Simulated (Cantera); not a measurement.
A perfectly stirred reactor is fed with C₂H₆ : O₂ : N₂ = 1 : 3.5 : 13.2 (molar parts), at 910000 Pa; it is adiabatic with a 575 K inlet, and is followed from long to short residence time, starting on the burning branch (τ in s: 0.2, 0.062, 0.019, 0.006, 0.0019, 0.00058, 0.00018, 5.6e-05, 1.7e-05).

Cantera simulation using GRI-Mech 3.0 (53 species, 325 reactions); the numbers are that mechanism's predictions, not measurements.

Problem. What does this change do: pressure from 910000 Pa to 460000 Pa?

Solution. 
```
quantity                                                                          before                                   after
------------------------------------------------  --------------------------------------  --------------------------------------
blow-out, bracketed by the residence times tried  burning at 17.0 µs, the shortest tried  burning at 17.0 µs, the shortest tried
x(C₂H₆) at τ = 0.200 s                                                           1.10e-8                                 1.81e-8
x(O₂) at τ = 0.200 s                                                             0.00543                                 0.00642
x(H₂O) at τ = 0.200 s                                                              0.158                                   0.157
x(HO₂) at τ = 0.200 s                                                            1.78e-6                                 1.61e-6
x(CH₃) at τ = 0.200 s                                                            1.04e-7                                 1.67e-7
x(C₂H₆) at τ = 1.90 ms                                                           1.11e-6                                 1.81e-6
x(O₂) at τ = 1.90 ms                                                             0.00800                                  0.0103
x(H₂O) at τ = 1.90 ms                                                              0.156                                   0.153
x(HO₂) at τ = 1.90 ms                                                            3.03e-6                                 3.15e-6
x(CH₃) at τ = 1.90 ms                                                            7.14e-6                                 9.17e-6
```

Problem. What does this change do: pressure from 910000 Pa to 46000 Pa?

Solution. 
```json
[
 {"quantity": "blow-out, bracketed by the residence times tried", "before": "burning at 17.0 µs, the shortest tried", "after": "burning at 0.180 ms, out at 56.0 µs"},
 {"quantity": "x(C₂H₆) at τ = 0.200 s", "before": "1.10e-8", "after": "1.12e-7"},
 {"quantity": "x(O₂) at τ = 0.200 s", "before": "0.00543", "after": "0.0111"},
 {"quantity": "x(H₂O) at τ = 0.200 s", "before": "0.158", "after": "0.151"},
 {"quantity": "x(HO₂) at τ = 0.200 s", "before": "1.78e-6", "after": "1.05e-6"},
 {"quantity": "x(CH₃) at τ = 0.200 s", "before": "1.04e-7", "after": "7.33e-7"},
 {"quantity": "x(C₂H₆) at τ = 1.90 ms", "before": "1.11e-6", "after": "1.01e-5"},
 {"quantity": "x(O₂) at τ = 1.90 ms", "before": "0.00800", "after": "0.0222"},
 {"quantity": "x(H₂O) at τ = 1.90 ms", "before": "0.156", "after": "0.136"},
 {"quantity": "x(HO₂) at τ = 1.90 ms", "before": "3.03e-6", "after": "2.60e-6"},
 {"quantity": "x(CH₃) at τ = 1.90 ms", "before": "7.14e-6", "after": "2.34e-5"}
]
```
